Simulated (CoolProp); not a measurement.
A single-stage vapour-compression cycle with the fluid: evaporating at 306.15 K (dew point), condensing at 351.15 K (bubble point), superheat 5 K, subcooling 0 K, compressor efficiency 0.9, no pressure losses. The same conditions are run with several fluids, on thermodynamics alone (safety and materials aside).

Values from CoolProp's reference Helmholtz-energy equation of state of each fluid (propylene: Lemmon 2013; R365MFC: Lemmon 2016; isopentane: Lemmon 2006; R245fa: Akasaka 2015; cis-2-butene: Lemmon 2005; benzene: Thol 2012).

Rank propylene, R365MFC, isopentane, R245fa, cis-2-butene, benzene by cooling COP, highest first.

benzene (5.42), cis-2-butene (4.97), isopentane (4.86), R365MFC (4.82), R245fa (4.77), propylene (3.68)

```
fluid         pressure ratio  discharge temperature (K)  refrigerating effect (kJ/kg)  volumetric capacity (kJ/m³)
------------  --------------  -------------------------  ----------------------------  ---------------------------
propylene               2.56                      366.9                           184                         5320
R365MFC                 4.29                      351.2                           132                          607
isopentane              3.61                      351.1                           238                          840
R245fa                  3.79                      351.1                           128                         1400
cis-2-butene            3.24                      358.1                           283                         1820
benzene                 5.23                      366.8                           351                          194
```

The compression ends wet for: R365MFC; isopentane; R245fa.
